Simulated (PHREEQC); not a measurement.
Predominance of Mn at 25 °C: total Mn 7e-06 mol/kgw, Cl 0.00011, in an inert sodium salt; pH is set by adding NaOH or an inert acid, and the ionic strength runs from 0.010 to 0.54 mol/kgw over the map. No CO2 enters from the air. The second axis is log10 of total C(4) in mol/kgw; Mn is present as Mn(2), closed to oxygen. Only these solids could form: Rhodochrosite, Pyrochroite.  Each point names the form that holds most of the Mn.

The numbers come from PHREEQC with the ion-association model, wateq4f.dat.

```
log total C(4) | pH from 4 to 13 in steps of 0.56
    -1 | a  a  a  a  d  d  b  b  b  b  b  b  b  b  b  c  c
 -1.42 | a  a  a  a  a  a  b  b  b  b  b  b  b  b  b  c  c
 -1.83 | a  a  a  a  a  a  b  b  b  b  b  b  b  b  b  c  c
 -2.25 | a  a  a  a  a  a  b  b  b  b  b  b  b  b  c  c  c
 -2.67 | a  a  a  a  a  a  a  b  b  b  b  b  b  b  c  c  c
 -3.08 | a  a  a  a  a  a  a  a  b  b  b  b  b  b  c  c  c
  -3.5 | a  a  a  a  a  a  a  a  b  b  b  b  b  c  c  c  c
 -3.92 | a  a  a  a  a  a  a  a  a  b  b  b  b  c  c  c  c
 -4.33 | a  a  a  a  a  a  a  a  a  a  b  b  b  c  c  c  c
 -4.75 | a  a  a  a  a  a  a  a  a  a  a  b  c  c  c  c  c
 -5.17 | a  a  a  a  a  a  a  a  a  a  a  a  c  c  c  c  c
 -5.58 | a  a  a  a  a  a  a  a  a  a  a  a  c  c  c  c  c
    -6 | a  a  a  a  a  a  a  a  a  a  a  a  c  c  c  c  c
```

Key: a = Mn+2, b = Rhodochrosite (solid), c = Pyrochroite (solid), d = MnHCO3+.

Phases and species missing from the database can't appear, and slow reactions may keep a real system off this map.
